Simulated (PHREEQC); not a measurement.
PHREEQC input (ion-association model, wateq4f.dat):

```
SOLUTION_MASTER_SPECIES
  Tma  Tma+  0  Tma  74.145  # tetramethylammonium, taken as a free cation
SOLUTION_SPECIES
  Tma+ = Tma+
    -log_k 0
    -gamma 4.0 0
SOLUTION 1
  temp 75
  units mol/kgw
  pH 7 charge
  F 0.0624
  Tma 0.0014
END
```

Output (species under 1e-12 mol/kgw left out):

```
Initial solution 1.

-----------------------------Solution composition------------------------------

	Elements           Molality       Moles

	F                 6.240e-02   6.240e-02
	Tma               1.400e-03   1.400e-03

----------------------------Description of solution----------------------------

                                       pH  =   2.454      Charge balance
                                       pe  =   4.000
                        Activity of water  =   0.999
                 Ionic strength (mol/kgw)  =   5.193e-03
                       Mass of water (kg)  =   1.000e+00
                 Total alkalinity (eq/kg)  =  -6.100e-02
                       Temperature (°C)  =  75.00
                  Electrical balance (eq)  =  -6.693e-15
 Percent error, 100*(Cat-|An|)/(Cat+|An|)  =  -0.00
                               Iterations  =   9
                                  Total H  = 1.110734e+02
                                  Total O  = 5.550622e+01

----------------------------Distribution of species----------------------------

                                               Log       Log       Log    mole V
   Species          Molality    Activity  Molality  Activity     Gamma  cm³/mol

   H+              3.793e-03   3.512e-03    -2.421    -2.454    -0.033      0.00
   OH-             6.050e-11   5.550e-11   -10.218   -10.256    -0.037     (0)
   H2O             5.551e+01   9.989e-01     1.744    -0.000     0.000     18.48
F             6.240e-02
   HF              5.407e-02   5.414e-02    -1.267    -1.267     0.001     (0)
   F-              4.205e-03   3.857e-03    -2.376    -2.414    -0.037     (0)
   H2F2            1.075e-03   1.076e-03    -2.969    -2.968     0.001     (0)
   HF2-            9.877e-04   9.060e-04    -3.005    -3.043    -0.037     (0)
Tma           1.400e-03
   Tma+            1.400e-03   1.285e-03    -2.854    -2.891    -0.037     (0)

------------------------------Saturation indices-------------------------------

  Phase               SI** log IAP   log K(348 K,   1 atm)

  H2(g)           -12.91    -16.24   -3.34  H2
  H2O(g)           -0.40     -0.00    0.40  H2O
  O2(g)           -42.98    -46.07   -3.10  O2

**For a gas, SI = log10(fugacity). Fugacity = pressure * phi / 1 atm.
  For ideal gases, phi = 1.
```

Precipitation was switched off in this run. (CH3)4N+ isn't in the database: it is added as a free cation with an ion size of 4 Å. Constants without temperature data keep their 25 °C values here. Rows of some solids may be left out of the saturation table. The pe isn't typed and stays at its default of 4, so the indices of metals, sulfur and redox gases mean little. Solids whose constants lack an enthalpy keep their 25 °C log K in the table.
